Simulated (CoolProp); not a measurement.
The fluid at 293.15 K and 0.0142 MPa is throttled through a valve to 0.00185 MPa with no heat exchange. The same conditions are run with several fluids, on thermodynamics alone (safety and materials aside).

Model: reference Helmholtz-energy equation of state of each fluid (acetone: Lemmon 2006; ethylene: Smukala 2000; R1132(E): Akasaka 2024; R11: Jacobsen 1992; R1234ze(E): Thol 2016), in CoolProp.

```json
[
 {"fluid": "acetone", "temperature change (K)": "-2.0", "final density (kg/m³)": "0.0445"},
 {"fluid": "ethylene", "temperature change (K)": "-0.1", "final density (kg/m³)": "0.0213"},
 {"fluid": "R1132(E)", "temperature change (K)": "-0.2", "final density (kg/m³)": "0.0486"},
 {"fluid": "R11", "temperature change (K)": "-0.5", "final density (kg/m³)": "0.105"},
 {"fluid": "R1234ze(E)", "temperature change (K)": "-0.3", "final density (kg/m³)": "0.0867"}
]
```
